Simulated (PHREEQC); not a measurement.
Part of a PHREEQC output (ion-association model, wateq4f.dat) (species under 1e-09 mol/kgw left out):

```
Initial solution 1.

-----------------------------Solution composition------------------------------

	Elements           Molality       Moles

	C(4)              6.500e-02   6.500e-02
	Cl                2.300e-01   2.300e-01
	K                 2.300e-01   2.300e-01
	Na                1.300e-01   1.300e-01

----------------------------Description of solution----------------------------

                                       pH  =  10.049      Charge balance
                                       pe  =   4.000
                        Activity of water  =   0.990
                 Ionic strength (mol/kgw)  =   3.237e-01
                       Mass of water (kg)  =   1.000e+00
                 Total alkalinity (eq/kg)  =   1.300e-01
                       Total CO2 (mol/kg)  =   6.500e-02
                       Temperature (°C)  =  83.00
                  Electrical balance (eq)  =   3.575e-13
 Percent error, 100*(Cat-|An|)/(Cat+|An|)  =   0.00
                               Iterations  =   8
                                  Total H  = 1.110221e+02
                                  Total O  = 5.570605e+01

----------------------------Distribution of species----------------------------

                                               Log       Log       Log    mole V
   Species          Molality    Activity  Molality  Activity     Gamma  cm³/mol

   OH-             4.835e-03   3.083e-03    -2.316    -2.511    -0.195     (0)
   H2O             5.551e+01   9.896e-01     1.744    -0.005     0.000     18.58
C(4)          6.500e-02
   NaCO3-          4.818e-02   3.331e-02    -1.317    -1.477    -0.160     (0)
   CO3-2           1.198e-02   2.736e-03    -1.921    -2.563    -0.641     (0)
   HCO3-           4.737e-03   3.275e-03    -2.324    -2.485    -0.160     (0)
   NaHCO3          9.652e-05   1.040e-04    -4.015    -3.983     0.032     (0)
   CO2             6.128e-07   6.602e-07    -6.213    -6.180     0.032     (0)
Cl            2.300e-01
   Cl-             2.300e-01   1.483e-01    -0.638    -0.829    -0.191     (0)
K             2.300e-01
   K+              2.300e-01   1.483e-01    -0.638    -0.829    -0.191     (0)
Na            1.300e-01
   Na+             8.172e-02   5.647e-02    -1.088    -1.248    -0.161     (0)
   NaCO3-          4.818e-02   3.331e-02    -1.317    -1.477    -0.160     (0)
   NaHCO3          9.652e-05   1.040e-04    -4.015    -3.983     0.032     (0)

------------------------------Saturation indices-------------------------------

  Phase               SI** log IAP   log K(356 K,   1 atm)

  CO2(g)           -4.27     -6.18   -1.91  CO2
  H2(g)           -28.10    -31.46   -3.36  H2
  H2O(g)           -0.26     -0.00    0.25  H2O
  Halite           -3.77     -2.08    1.69  NaCl
  Nahcolite        -3.63     -3.73   -0.10  NaHCO3
  Natron           -5.67     -5.10    0.57  Na2CO3:10H2O
  O2(g)           -10.69    -13.80   -3.11  O2
  Thermonatrite    -4.85     -5.06   -0.21  Na2CO3:H2O
  Trona            -5.86     -8.80   -2.94  NaHCO3:Na2CO3:2H2O

**For a gas, SI = log10(fugacity). Fugacity = pressure * phi / 1 atm.
  For ideal gases, phi = 1.
```

**Question.** What share of the Na does its main species hold, and what mean charge does dissolved Na carry?

**Answer.** Na+ holds 63 % of the Na; over all its species the charge per Na is 0.26.

Precipitation was switched off in this run. Complexes and solids missing from the database can't appear. Constants without temperature data keep their 25 °C values here. Rows of some solids may be left out of the saturation table. The pe isn't typed and stays at its default of 4, so the indices of metals, sulfur and redox gases mean little. Solids whose constants lack an enthalpy keep their 25 °C log K in the table.
